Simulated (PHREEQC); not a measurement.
Part of a PHREEQC output (ion-association model, wateq4f.dat) (species under 1e-09 mol/kgw left out):

```
Initial solution 1.

-----------------------------Solution composition------------------------------

	Elements           Molality       Moles

	Ba                2.002e-05   2.002e-05
	Ca                5.714e-03   5.714e-03
	Cl                2.090e-02   2.090e-02  Charge balance
	Cu(2)             4.926e-05   4.926e-05
	Fe(3)             2.220e-03   2.220e-03
	K                 2.222e-03   2.222e-03
	Mg                1.234e-03   1.234e-03
	Na                1.331e-01   1.331e-01
	S(6)              7.391e-02   7.391e-02

----------------------------Description of solution----------------------------

                                       pH  =   2.410
                                       pe  =   8.100
                        Activity of water  =   0.996
                 Ionic strength (mol/kgw)  =   1.942e-01
                       Mass of water (kg)  =   1.000e+00
                 Total alkalinity (eq/kg)  =  -1.713e-02
                       Temperature (°C)  =  25.00
                  Electrical balance (eq)  =  -1.237e-13
 Percent error, 100*(Cat-|An|)/(Cat+|An|)  =  -0.00
                               Iterations  =  10
                                  Total H  = 1.110252e+02
                                  Total O  = 5.580190e+01

----------------------------Distribution of species----------------------------

                                               Log       Log       Log    mole V
   Species          Molality    Activity  Molality  Activity     Gamma  cm³/mol

   H+              4.871e-03   3.890e-03    -2.312    -2.410    -0.098      0.00
   H2O             5.551e+01   9.961e-01     1.744    -0.002     0.000     18.07
Ba            2.002e-05
   BaSO4           1.368e-05   1.431e-05    -4.864    -4.844     0.019     (0)
   Ba+2            6.342e-06   1.908e-06    -5.198    -5.719    -0.522     (0)
Ca            5.714e-03
   Ca+2            2.924e-03   9.473e-04    -2.534    -3.024    -0.489     (0)
   CaSO4           2.704e-03   2.827e-03    -2.568    -2.549     0.019     (0)
   CaHSO4+         8.618e-05   6.444e-05    -4.065    -4.191    -0.126     (0)
Cl            2.090e-02
   Cl-             2.088e-02   1.491e-02    -1.680    -1.826    -0.146     (0)
   FeCl+2          1.060e-05   3.189e-06    -4.975    -5.496    -0.522     (0)
   CuCl+           4.569e-07   3.293e-07    -6.340    -6.482    -0.142     (0)
   FeCl2+          2.841e-07   2.124e-07    -6.547    -6.673    -0.126     (0)
   CuCl2           2.522e-09   2.637e-09    -8.598    -8.579     0.019     (0)
Cu(2)         4.926e-05
   Cu+2            2.484e-05   8.203e-06    -4.605    -5.086    -0.481     (0)
   CuSO4           2.396e-05   2.505e-05    -4.621    -4.601     0.019     (0)
   CuCl+           4.569e-07   3.293e-07    -6.340    -6.482    -0.142     (0)
   CuCl2           2.522e-09   2.637e-09    -8.598    -8.579     0.019     (0)
Fe(3)         2.220e-03
   FeSO4+          1.568e-03   1.161e-03    -2.805    -2.935    -0.130     (0)
   Fe(SO4)2-       5.083e-04   3.800e-04    -3.294    -3.420    -0.126     (0)
   Fe+3            5.351e-05   7.080e-06    -4.272    -5.150    -0.878     (0)
   FeOH+2          3.889e-05   1.170e-05    -4.410    -4.932    -0.522     (0)
   FeHSO4+2        3.872e-05   1.210e-05    -4.412    -4.917    -0.505     (0)
   FeCl+2          1.060e-05   3.189e-06    -4.975    -5.496    -0.522     (0)
   Fe(OH)2+        1.327e-06   9.924e-07    -5.877    -6.003    -0.126     (0)
   Fe2(OH)2+4      3.867e-07   3.688e-09    -6.413    -8.433    -2.021     (0)
   FeCl2+          2.841e-07   2.124e-07    -6.547    -6.673    -0.126     (0)
   Fe3(OH)4+5      1.098e-09   7.646e-13    -8.959   -12.117    -3.157     (0)
K             2.222e-03
   K+              2.020e-03   1.442e-03    -2.695    -2.841    -0.146     (0)
   KSO4-           2.027e-04   1.516e-04    -3.693    -3.819    -0.126     (0)
Mg            1.234e-03
   MgSO4           6.622e-04   6.925e-04    -3.179    -3.160     0.019     (0)
   Mg+2            5.717e-04   1.975e-04    -3.243    -3.704    -0.462     (0)
Na            1.331e-01
   Na+             1.239e-01   9.229e-02    -0.907    -1.035    -0.128     (0)
   NaSO4-          9.250e-03   6.919e-03    -2.034    -2.160    -0.126     (0)
S(6)          7.391e-02
   SO4-2           5.060e-02   1.496e-02    -1.296    -1.825    -0.529     (0)
   NaSO4-          9.250e-03   6.919e-03    -2.034    -2.160    -0.126     (0)
   HSO4-           7.740e-03   5.658e-03    -2.111    -2.247    -0.136     (0)
   CaSO4           2.704e-03   2.827e-03    -2.568    -2.549     0.019     (0)
   FeSO4+          1.568e-03   1.161e-03    -2.805    -2.935    -0.130     (0)
   MgSO4           6.622e-04   6.925e-04    -3.179    -3.160     0.019     (0)
   Fe(SO4)2-       5.083e-04   3.800e-04    -3.294    -3.420    -0.126     (0)
   KSO4-           2.027e-04   1.516e-04    -3.693    -3.819    -0.126     (0)
   CaHSO4+         8.618e-05   6.444e-05    -4.065    -4.191    -0.126     (0)
   FeHSO4+2        3.872e-05   1.210e-05    -4.412    -4.917    -0.505     (0)
   CuSO4           2.396e-05   2.505e-05    -4.621    -4.601     0.019     (0)
   BaSO4           1.368e-05   1.431e-05    -4.864    -4.844     0.019     (0)

------------------------------Saturation indices-------------------------------

  Phase               SI** log IAP   log K(298 K,   1 atm)

  Antlerite       -15.74     -7.45    8.29  Cu3(OH)4SO4
  Atacamite       -12.11     -4.77    7.34  Cu2(OH)3Cl
  Barite            2.43     -7.54   -9.97  BaSO4
  Brochantite     -23.06     -7.72   15.34  Cu4(OH)6SO4
  Brucite         -15.73      1.11   16.84  Mg(OH)2
  Chalcanthite     -4.28     -6.92   -2.64  CuSO4:5H2O
  Cu(OH)2          -8.91     -0.27    8.64  Cu(OH)2
  CuOCuSO4        -18.71     -7.18   11.53  CuO:CuSO4
  CuSO4            -9.92     -6.91    3.01  CuSO4
  Epsomite         -3.40     -5.54   -2.14  MgSO4:7H2O
  Fe(OH)2.7Cl.3     3.84      0.80   -3.04  Fe(OH)2.7Cl0.3
  Fe(OH)3(a)       -2.82      2.07    4.89  Fe(OH)3
  Goethite          3.08      2.08   -1.00  FeOOH
  Gypsum           -0.27     -4.85   -4.58  CaSO4:2H2O
  H2(g)           -21.02    -24.17   -3.15  H2
  H2O(g)           -1.51     -0.00    1.51  H2O
  Halite           -4.44     -2.86    1.58  NaCl
  Hematite          8.16      4.16   -4.01  Fe2O3
  Jarosite(ss)      2.48     -7.35   -9.83  (K0.77Na0.03H0.2)Fe3(SO4)2(OH)6
  Jarosite-K        1.72     -7.49   -9.21  KFe3(SO4)2(OH)6
  Jarosite-Na      -0.41     -5.69   -5.28  NaFe3(SO4)2(OH)6
  JarositeH        -1.67     -7.06   -5.39  (H3O)Fe3(SO4)2(OH)6
  Langite         -24.51     -7.72   16.79  Cu4(OH)6SO4:H2O
  Maghemite        -2.23      4.16    6.39  Fe2O3
  Melanothallite  -12.47     -8.74    3.73  CuCl2
  Mirabilite       -2.80     -3.91   -1.11  Na2SO4:10H2O
  O2(g)           -41.15    -44.04   -2.89  O2
  Portlandite     -21.01      1.79   22.80  Ca(OH)2
  Tenorite         -7.89     -0.27    7.62  CuO
  Thenardite       -3.72     -3.89   -0.18  Na2SO4

**For a gas, SI = log10(fugacity). Fugacity = pressure * phi / 1 atm.
  For ideal gases, phi = 1.
```

Question: What share of the Mg does its main species hold, and what mean charge does dissolved Mg carry?

Answer: MgSO4 holds 54 % of the Mg; over all its species the charge per Mg is 0.93.

This is a speciation only: nothing precipitates in the calculation. Saturation is exceeded, for instance for Barite, Jarosite-K; the values hold only as long as no solid forms. Rows of some solids may be left out of the saturation table.
